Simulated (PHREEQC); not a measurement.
PHREEQC input (ion-association model, wateq4f.dat):

```
SOLUTION 1
  temp 25
  units mol/kgw
  pH 7 charge
  Br 0.02
  K 0.02
  B 0.00252
  Na 0.001302
  S(-2) 4.2e-05
END
```

Output (species under 1e-12 mol/kgw left out):

```
Initial solution 1.

-----------------------------Solution composition------------------------------

	Elements           Molality       Moles

	B                 2.520e-03   2.520e-03
	Br                2.000e-02   2.000e-02
	K                 2.000e-02   2.000e-02
	Na                1.302e-03   1.302e-03
	S(-2)             4.200e-05   4.200e-05

----------------------------Description of solution----------------------------

                                       pH  =   9.160      Charge balance
                                       pe  =   4.000
                        Activity of water  =   0.999
                 Ionic strength (mol/kgw)  =   2.130e-02
                       Mass of water (kg)  =   1.000e+00
                 Total alkalinity (eq/kg)  =   1.302e-03
                       Temperature (°C)  =  25.00
                  Electrical balance (eq)  =  -1.690e-15
 Percent error, 100*(Cat-|An|)/(Cat+|An|)  =  -0.00
                               Iterations  =   7
                                  Total H  = 1.110188e+02
                                  Total O  = 5.551379e+01

----------------------------Distribution of species----------------------------

                                               Log       Log       Log    mole V
   Species          Molality    Activity  Molality  Activity     Gamma  cm³/mol

   OH-             1.674e-05   1.446e-05    -4.776    -4.840    -0.064     (0)
   H+              7.798e-10   6.918e-10    -9.108    -9.160    -0.052      0.00
   H2O             5.551e+01   9.993e-01     1.744    -0.000     0.000     18.07
B             2.520e-03
   H3BO3           1.277e-03   1.283e-03    -2.894    -2.892     0.002     (0)
   H2BO3-          1.243e-03   1.067e-03    -2.905    -2.972    -0.066     (0)
Br            2.000e-02
   Br-             2.000e-02   1.735e-02    -1.699    -1.761    -0.062     (0)
K             2.000e-02
   K+              2.000e-02   1.728e-02    -1.699    -1.762    -0.063     (0)
Na            1.302e-03
   Na+             1.302e-03   1.132e-03    -2.885    -2.946    -0.061     (0)
S(-2)         4.200e-05
   HS-             4.177e-05   3.607e-05    -4.379    -4.443    -0.064     (0)
   H2S             2.171e-07   2.182e-07    -6.663    -6.661     0.002     (0)
   S-2             1.095e-08   6.297e-09    -7.961    -8.201    -0.240     (0)

------------------------------Saturation indices-------------------------------

  Phase               SI** log IAP   log K(298 K,   1 atm)

  H2(g)           -26.32    -29.47   -3.15  H2
  H2O(g)           -1.51     -0.00    1.51  H2O
  H2S(g)           -5.66     -6.66   -1.00  H2S
  O2(g)           -30.55    -33.44   -2.89  O2
  Sulfur           14.83     -0.20  -15.03  S

**For a gas, SI = log10(fugacity). Fugacity = pressure * phi / 1 atm.
  For ideal gases, phi = 1.
```

No solid was allowed to form. The polysulfide entries of wateq4f.dat were taken out for this run. Rows of some solids may be left out of the saturation table. The pe isn't typed and stays at its default of 4, so the indices of metals, sulfur and redox gases mean little.
